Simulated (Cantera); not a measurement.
Charge: 1 mol Si, 8 mol HBr, 0.56 mol H2, at 500 °C and 1.00 bar.

Equilibrium computed with Cantera from the NASA thermochemical tables; the gas is ideal and each condensed phase is pure. Candidate condensed phases: Br2, Si; 19 gas species. The numbers say what is thermodynamically allowed, not how fast it happens.

Base state: HBr 0.529, H2 0.339, SiBr4 0.132, SiHBr3 2.91e-5 (mole fractions); condensed: gas only.

Problem. What changes in the equilibrium state with this change: temperature from 500 °C to 1352 °C?

Solution. 
```json
[
 {"species": "HBr", "before": "0.529", "after": "0.602"},
 {"species": "H2", "before": "0.339", "after": "0.268"},
 {"species": "SiBr4", "before": "0.132", "after": "0.0626"},
 {"species": "SiBr2", "before": "<1e-9", "after": "0.0448"},
 {"species": "SiBr3", "before": "3.59e-8", "after": "0.0148"},
 {"species": "Br", "before": "1.67e-8", "after": "0.00533"},
 {"species": "H", "before": "<1e-9", "after": "3.65e-5"},
 {"species": "SiH2Br2", "before": "2.98e-9", "after": "5.82e-5"},
 {"species": "Br2", "before": "8.37e-9", "after": "9.28e-5"},
 {"species": "SiHBr3", "before": "2.91e-5", "after": "0.00275"}
]
```
The tables' values for SiBr3 are old estimates; treat these amounts as uncertain.
